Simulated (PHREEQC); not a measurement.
Part of a PHREEQC output (ion-association model, phreeqc.dat) (species under 1e-09 mol/kgw left out):

```
Initial solution 1.

-----------------------------Solution composition------------------------------

	Elements           Molality       Moles

	F                 3.805e-01   3.805e-01
	K                 4.900e-04   4.900e-04
	Si                3.600e-06   3.600e-06

----------------------------Description of solution----------------------------

                                       pH  =   1.881      Charge balance
                                       pe  =   4.000
    Specific Conductance (µS/cm,  88°C)  = 13881
                        Density (g/cm³)  =   0.97368
                               Volume (L)  =   1.03487
                        Activity of water  =   0.993
                 Ionic strength (mol/kgw)  =   1.533e-02
                       Mass of water (kg)  =   1.000e+00
                 Total alkalinity (eq/kg)  =  -3.800e-01
                       Temperature (°C)  =  88.00
                           Pressure (atm)  = 100.00
                  Electrical balance (eq)  =  -1.105e-14
 Percent error, 100*(Cat-|An|)/(Cat+|An|)  =  -0.00
                               Iterations  =  16
                                  Total H  = 1.113924e+02
                                  Total O  = 5.550622e+01

----------------------------Distribution of species----------------------------

                                               Log       Log       Log    mole V
   Species          Molality    Activity  Molality  Activity     Gamma  cm³/mol

   H+              1.483e-02   1.316e-02    -1.829    -1.881    -0.052      0.00
   H2O             5.551e+01   9.934e-01     1.744    -0.003     0.000     18.55
F             3.805e-01
   HF              3.561e-01   3.574e-01    -0.448    -0.447     0.002     14.09
   HF2-            9.021e-03   7.838e-03    -2.045    -2.106    -0.061     22.19
   F-              6.295e-03   5.452e-03    -2.201    -2.263    -0.062     -2.70
   SiF6-2          3.600e-06   2.087e-06    -5.444    -5.680    -0.237     41.69
K             4.900e-04
   K+              4.900e-04   4.246e-04    -3.310    -3.372    -0.062     10.33
Si            3.600e-06
   SiF6-2          3.600e-06   2.087e-06    -5.444    -5.680    -0.237     41.69

------------------------------Saturation indices-------------------------------

  Phase               SI** log IAP   log K(361 K, 100 atm)

  Chalcedony       -9.63    -12.56   -2.93  SiO2
  H2(g)           -12.02    -15.18   -3.16  H2
  H2O(g)           -0.17     -0.00    0.17  H2O
  O2(g)           -42.16    -45.32   -3.16  O2
  Quartz           -9.36    -12.56   -3.20  SiO2
  SiO2(a)         -10.26    -12.56   -2.30  SiO2

**For a gas, SI = log10(fugacity). Fugacity = pressure * phi / 1 atm.
  For ideal gases, phi = 1.
```

**Question.** What share of the F does its main species hold, and what mean charge does dissolved F carry?

**Answer.** HF holds 94 % of the F; over all its species the charge per F is -0.04.

No solid was allowed to form. Under pressure, the constants of complexes without a molar volume in the database are unreliable. Away from 25 °C the constants follow the database's enthalpies or fits; those with neither stay at their 25 °C values. SiF6-2 is the database's only silicon fluoride. Rows of some solids may be left out of the saturation table. The pe isn't typed and stays at its default of 4, so the indices of metals, sulfur and redox gases mean little. The printed conductance leaves out ions that have no diffusion coefficient in the database. Solids whose constants lack an enthalpy keep their 25 °C log K in the table. Solids without a molar volume get a wrong pressure term in the table.
